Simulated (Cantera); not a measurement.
**Dilute partial oxidation**

An isothermal, constant-pressure homogeneous reactor starts with 0.347 % C2H6, 0.486 % O2, 99.2 % N2, equivalence ratio 2.5, at 1123 K and 4.05 atm.

Computed with Cantera and GRI-Mech 3.0 (53 species, 325 reactions).

```
t (s)      x C2H6      x O2     x NO2     x HO2      x H2
--------  -------  --------  --------  --------  --------
4.00e-5   0.00347   0.00486    <1e-12  4.69e-10  7.27e-10
0.000131  0.00347   0.00486    <1e-12   9.66e-9   1.59e-8
0.000429  0.00347   0.00486    <1e-12   1.29e-7   2.33e-7
0.00141   0.00347   0.00486    <1e-12   1.14e-6   2.81e-6
0.00461   0.00342   0.00484    <1e-12   5.38e-6   3.06e-5
0.0151    0.00136   0.00396  2.58e-12   1.27e-5   0.00131
0.0494    4.82e-5  0.000815  1.01e-11   1.04e-6   0.00314
0.162     1.72e-5  0.000204  3.64e-12   1.62e-7   0.00342
0.530     6.82e-6   5.07e-5  1.08e-12   2.14e-8   0.00355
1.74      3.19e-6   1.26e-5    <1e-12   2.21e-9   0.00362
5.69      1.89e-6   2.72e-6    <1e-12  1.97e-10   0.00367
18.6      1.36e-6   2.63e-7    <1e-12  1.12e-11   0.00371
61.1      1.22e-6  8.04e-10    <1e-12    <1e-12   0.00375
200       1.21e-6    <1e-12    <1e-12    <1e-12   0.00382
```
x: mole fraction; the columns are a selection and need not sum to one.

Equilibrium at this temperature and pressure: C2H6 <1e-12, O2 <1e-12, NO2 <1e-12, HO2 <1e-12, H2 0.00862 (gas phase only).
